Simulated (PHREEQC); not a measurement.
Part of a PHREEQC output (ion-association model, phreeqc.dat) (species under 1e-09 mol/kgw left out):

```
Initial solution 1.

-----------------------------Solution composition------------------------------

	Elements           Molality       Moles

	C(4)              7.000e-02   7.000e-02
	Fe(3)             1.300e-03   1.300e-03
	Li                1.400e-01   1.400e-01
	N(5)              3.900e-03   3.900e-03

----------------------------Description of solution----------------------------

                                       pH  =  11.009      Charge balance
                                       pe  =   4.000
    Specific Conductance (µS/cm,  20°C)  = 9376
                        Density (g/cm³)  =   1.00391
                               Volume (L)  =   1.00168
                        Activity of water  =   0.996
                 Ionic strength (mol/kgw)  =   2.038e-01
                       Mass of water (kg)  =   1.000e+00
                 Total alkalinity (eq/kg)  =   1.374e-01
                       Total CO2 (mol/kg)  =   7.000e-02
                       Temperature (°C)  =  20.00
                  Electrical balance (eq)  =   7.843e-15
 Percent error, 100*(Cat-|An|)/(Cat+|An|)  =   0.00
                               Iterations  =  10
                                  Total H  = 1.110248e+02
                                  Total O  = 5.573409e+01

----------------------------Distribution of species----------------------------

                                               Log       Log       Log    mole V
   Species          Molality    Activity  Molality  Activity     Gamma  cm³/mol

   OH-             9.852e-04   6.968e-04    -3.006    -3.157    -0.150     -3.73
   H2O             5.551e+01   9.963e-01     1.744    -0.002     0.000     18.05
C(4)          7.000e-02
   CO3-2           6.383e-02   1.983e-02    -1.195    -1.703    -0.508     -4.07
   HCO3-           6.173e-03   4.609e-03    -2.210    -2.336    -0.127     25.15
   CO2             1.041e-07   1.091e-07    -6.983    -6.962     0.020     34.19
Fe(3)         1.300e-03
   Fe(OH)4-        1.288e-03   9.615e-04    -2.890    -3.017    -0.127     (0)
   Fe(OH)3         1.212e-05   1.271e-05    -4.916    -4.896     0.020     (0)
   Fe(OH)2+        1.620e-09   1.209e-09    -8.790    -8.917    -0.127     (0)
Li            1.400e-01
   Li+             1.400e-01   1.060e-01    -0.854    -0.975    -0.121     -0.90
N(5)          3.900e-03
   NO3-            3.900e-03   2.710e-03    -2.409    -2.567    -0.158     29.38

------------------------------Saturation indices-------------------------------

  Phase               SI** log IAP   log K(293 K,   1 atm)

  CO2(g)           -5.56     -6.96   -1.41  CO2
  Fe(OH)3(a)        3.08      7.97    4.89  Fe(OH)3
  Goethite          8.79      7.98   -0.82  FeOOH
  H2(g)           -30.06    -33.15   -3.09  H2
  H2O(g)           -1.64     -0.00    1.63  H2O
  Hematite         19.58     15.95   -3.62  Fe2O3
  O2(g)           -24.88    -27.73   -2.85  O2

**For a gas, SI = log10(fugacity). Fugacity = pressure * phi / 1 atm.
  For ideal gases, phi = 1.
```

Problem. What share of the C does its main species hold, and what mean charge does dissolved C carry?

Solution. CO3-2 holds 91 % of the C; over all its species the charge per C is -1.91.

No solid was allowed to form. The solution is supersaturated, for example in Fe(OH)3(a), Hematite (slow to form), so a real one may precipitate; this is no full list. Complexes and solids missing from the database can't appear. Rows of some solids may be left out of the saturation table. The pe isn't typed and stays at its default of 4, so the indices of metals, sulfur and redox gases mean little.
